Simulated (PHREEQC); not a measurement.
PHREEQC input (ion-association model, wateq4f.dat):

```
SOLUTION 1
  temp 25
  units mmol/kgw
  pH 7 charge
  S(6) 90.14
  Fe(2) 0.14
  Fe(3) 28
END
```

Output:

```
Initial solution 1.

-----------------------------Solution composition------------------------------

	Elements           Molality       Moles

	Fe(2)             1.400e-04   1.400e-04
	Fe(3)             2.800e-02   2.800e-02
	S(6)              9.014e-02   9.014e-02

----------------------------Description of solution----------------------------

                                       pH  =   1.372      Charge balance
                                       pe  =   4.000
                        Activity of water  =   0.998
                 Ionic strength (mol/kgw)  =   1.125e-01
                       Mass of water (kg)  =   1.000e+00
                 Total alkalinity (eq/kg)  =  -1.520e-01
                       Temperature (°C)  =  25.00
                  Electrical balance (eq)  =   1.236e-13
 Percent error, 100*(Cat-|An|)/(Cat+|An|)  =   0.00
                               Iterations  =  16
                                  Total H  = 1.111086e+02
                                  Total O  = 5.586686e+01

---------------------------------Redox couples---------------------------------

	Redox couple             pe  Eh (volts)

	Fe(2)/Fe(3)         13.7733      0.8148

----------------------------Distribution of species----------------------------

                                               Log       Log       Log    mole V
   Species          Molality    Activity  Molality  Activity     Gamma  cm³/mol

   H+              5.178e-02   4.249e-02    -1.286    -1.372    -0.086      0.00
   OH-             3.123e-13   2.350e-13   -12.505   -12.629    -0.123     (0)
   H2O             5.551e+01   9.976e-01     1.744    -0.001     0.000     18.07
Fe(2)         1.400e-04
   Fe+2            8.346e-05   3.233e-05    -4.079    -4.490    -0.412     (0)
   FeSO4           4.127e-05   4.236e-05    -4.384    -4.373     0.011     (0)
   FeHSO4+         1.527e-05   1.183e-05    -4.816    -4.927    -0.111     (0)
   FeOH+           3.094e-13   2.400e-13   -12.509   -12.620    -0.110     (0)
   Fe(OH)2         4.674e-23   4.796e-23   -22.330   -22.319     0.011     (0)
   Fe(OH)3-        5.394e-32   4.184e-32   -31.268   -31.378    -0.110     (0)
Fe(3)         2.800e-02
   FeSO4+          1.908e-02   1.480e-02    -1.719    -1.830    -0.110     (0)
   FeHSO4+2        4.676e-03   1.684e-03    -2.330    -2.774    -0.444     (0)
   Fe(SO4)2-       3.080e-03   2.386e-03    -2.511    -2.622    -0.111     (0)
   Fe+3            1.086e-03   1.832e-04    -2.964    -3.737    -0.773     (0)
   FeOH+2          7.669e-05   2.777e-05    -4.115    -4.556    -0.441     (0)
   Fe2(OH)2+4      1.234e-06   2.076e-08    -5.909    -7.683    -1.774     (0)
   Fe(OH)2+        2.764e-07   2.159e-07    -6.558    -6.666    -0.107     (0)
   Fe3(OH)4+5      5.539e-10   9.363e-13    -9.257   -12.029    -2.772     (0)
   Fe(OH)3         6.364e-13   6.530e-13   -12.196   -12.185     0.011     (0)
   Fe(OH)4-        1.790e-20   1.398e-20   -19.747   -19.854    -0.107     (0)
H(0)          2.491e-14
   H2              1.245e-14   1.278e-14   -13.905   -13.893     0.011     (0)
O(0)          0.000e+00
   O2              0.000e+00   0.000e+00   -64.606   -64.595     0.011     (0)
S(6)          9.014e-02
   HSO4-           3.961e-02   3.044e-02    -1.402    -1.517    -0.114     (0)
   SO4-2           2.056e-02   7.368e-03    -1.687    -2.133    -0.446     (0)
   FeSO4+          1.908e-02   1.480e-02    -1.719    -1.830    -0.110     (0)
   FeHSO4+2        4.676e-03   1.684e-03    -2.330    -2.774    -0.444     (0)
   Fe(SO4)2-       3.080e-03   2.386e-03    -2.511    -2.622    -0.111     (0)
   FeSO4           4.127e-05   4.236e-05    -4.384    -4.373     0.011     (0)
   FeHSO4+         1.527e-05   1.183e-05    -4.816    -4.927    -0.111     (0)

------------------------------Saturation indices-------------------------------

  Phase               SI** log IAP   log K(298 K,   1 atm)

  Fe(OH)3(a)       -4.52      0.37    4.89  Fe(OH)3
  Fe3(OH)8        -21.22     -1.00   20.22  Fe3(OH)8
  Goethite          1.38      0.38   -1.00  FeOOH
  H2(g)           -10.74    -13.89   -3.15  H2
  H2O(g)           -1.51     -0.00    1.51  H2O
  Hematite          4.76      0.75   -4.01  Fe2O3
  JarositeH        -3.24     -8.63   -5.39  (H3O)Fe3(SO4)2(OH)6
  Maghemite        -5.63      0.75    6.39  Fe2O3
  Magnetite        -4.73     -1.00    3.74  Fe3O4
  Melanterite      -4.42     -6.63   -2.21  FeSO4:7H2O
  O2(g)           -61.70    -64.60   -2.89  O2

**For a gas, SI = log10(fugacity). Fugacity = pressure * phi / 1 atm.
  For ideal gases, phi = 1.
```

No solid was allowed to form. Examples of supersaturated solids here: Hematite (slow to form), Goethite (slow to form). Others may be too. Complexes and solids missing from the database can't appear. Rows of some solids may be left out of the saturation table. The pe isn't typed and stays at its default of 4, so the indices of metals, sulfur and redox gases mean little.
